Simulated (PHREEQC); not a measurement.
PHREEQC input (ion-association model, wateq4f.dat):

```
SOLUTION 1
  temp 25
  units mol/kgw
  pH 7 charge
  Cl 0.0032
  Ni 0.0016
  S(6) 0.0119
  Na 0.0188
  Mn(2) 0.0025
END
```

Output (species under 1e-08 mol/kgw left out):

```
Initial solution 1.

-----------------------------Solution composition------------------------------

	Elements           Molality       Moles

	Cl                3.200e-03   3.200e-03
	Mn(2)             2.500e-03   2.500e-03
	Na                1.880e-02   1.880e-02
	Ni                1.600e-03   1.600e-03
	S(6)              1.190e-02   1.190e-02

----------------------------Description of solution----------------------------

                                       pH  =   6.569      Charge balance
                                       pe  =   4.000
                        Activity of water  =   0.999
                 Ionic strength (mol/kgw)  =   3.679e-02
                       Mass of water (kg)  =   1.000e+00
                 Total alkalinity (eq/kg)  =   5.030e-19
                       Temperature (°C)  =  25.00
                  Electrical balance (eq)  =  -2.017e-14
 Percent error, 100*(Cat-|An|)/(Cat+|An|)  =  -0.00
                               Iterations  =   4
                                  Total H  = 1.110124e+02
                                  Total O  = 5.555382e+01

----------------------------Distribution of species----------------------------

                                               Log       Log       Log    mole V
   Species          Molality    Activity  Molality  Activity     Gamma  cm³/mol

   H+              3.112e-07   2.695e-07    -6.507    -6.569    -0.062      0.00
   OH-             4.465e-08   3.712e-08    -7.350    -7.430    -0.080     (0)
   H2O             5.551e+01   9.994e-01     1.744    -0.000     0.000     18.07
Cl            3.200e-03
   Cl-             3.184e-03   2.651e-03    -2.497    -2.577    -0.080     (0)
   MnCl+           1.131e-05   9.533e-06    -4.946    -5.021    -0.074     (0)
   NiCl+           4.215e-06   3.535e-06    -5.375    -5.452    -0.076     (0)
   NiCl2           3.374e-08   3.403e-08    -7.472    -7.468     0.004     (0)
   MnCl2           1.094e-08   1.103e-08    -7.961    -7.957     0.004     (0)
Mn(2)         2.500e-03
   Mn+2            1.697e-03   8.827e-04    -2.770    -3.054    -0.284     (0)
   MnSO4           7.913e-04   7.980e-04    -3.102    -3.098     0.004     (0)
   MnCl+           1.131e-05   9.533e-06    -4.946    -5.021    -0.074     (0)
   MnOH+           9.985e-08   8.413e-08    -7.001    -7.075    -0.074     (0)
   MnCl2           1.094e-08   1.103e-08    -7.961    -7.957     0.004     (0)
Na            1.880e-02
   Na+             1.834e-02   1.541e-02    -1.737    -1.812    -0.075     (0)
   NaSO4-          4.647e-04   3.928e-04    -3.333    -3.406    -0.073     (0)
Ni            1.600e-03
   Ni+2            1.073e-03   5.308e-04    -2.969    -3.275    -0.306     (0)
   NiSO4           5.218e-04   5.262e-04    -3.283    -3.279     0.004     (0)
   NiCl+           4.215e-06   3.535e-06    -5.375    -5.452    -0.076     (0)
   NiOH+           3.240e-07   2.717e-07    -6.489    -6.566    -0.076     (0)
   Ni(SO4)2-2      2.905e-07   1.437e-07    -6.537    -6.843    -0.306     (0)
   NiCl2           3.374e-08   3.403e-08    -7.472    -7.468     0.004     (0)
S(6)          1.190e-02
   SO4-2           1.012e-02   5.084e-03    -1.995    -2.294    -0.299     (0)
   MnSO4           7.913e-04   7.980e-04    -3.102    -3.098     0.004     (0)
   NiSO4           5.218e-04   5.262e-04    -3.283    -3.279     0.004     (0)
   NaSO4-          4.647e-04   3.928e-04    -3.333    -3.406    -0.073     (0)
   Ni(SO4)2-2      2.905e-07   1.437e-07    -6.537    -6.843    -0.306     (0)
   HSO4-           1.588e-07   1.332e-07    -6.799    -6.875    -0.076     (0)

------------------------------Saturation indices-------------------------------

  Phase               SI** log IAP   log K(298 K,   1 atm)

  Birnessite      -12.38     31.22   43.60  MnO2
  Bunsenite        -2.59      9.86   12.45  NiO
  H2(g)           -21.14    -24.29   -3.15  H2
  H2O(g)           -1.51     -0.00    1.51  H2O
  Halite           -5.97     -4.39    1.58  NaCl
  Hausmannite      -9.64     51.39   61.03  Mn3O4
  Manganite        -4.69     20.65   25.34  MnOOH
  Mirabilite       -4.81     -5.92   -1.11  Na2SO4:10H2O
  MnCl2:4H2O      -10.92     -8.21    2.71  MnCl2:4H2O
  MnSO4            -8.02     -5.35    2.67  MnSO4
  Morenosite       -3.21     -5.57   -2.36  NiSO4:7H2O
  Ni(OH)2          -0.94      9.86   10.80  Ni(OH)2
  Ni4(OH)6SO4      -7.98     24.02   32.00  Ni4(OH)6SO4
  Nsutite         -11.34     31.22   42.56  MnO2
  O2(g)           -40.91    -43.80   -2.89  O2
  Pyrochroite      -5.12     10.08   15.20  Mn(OH)2
  Pyrolusite      -10.16     31.22   41.38  MnO2
  Retgersite       -3.53     -5.57   -2.04  NiSO4:6H2O
  Thenardite       -5.74     -5.92   -0.18  Na2SO4

**For a gas, SI = log10(fugacity). Fugacity = pressure * phi / 1 atm.
  For ideal gases, phi = 1.
```

This is a speciation only: nothing precipitates in the calculation. Rows of some solids may be left out of the saturation table. The pe isn't typed and stays at its default of 4, so the indices of metals, sulfur and redox gases mean little.
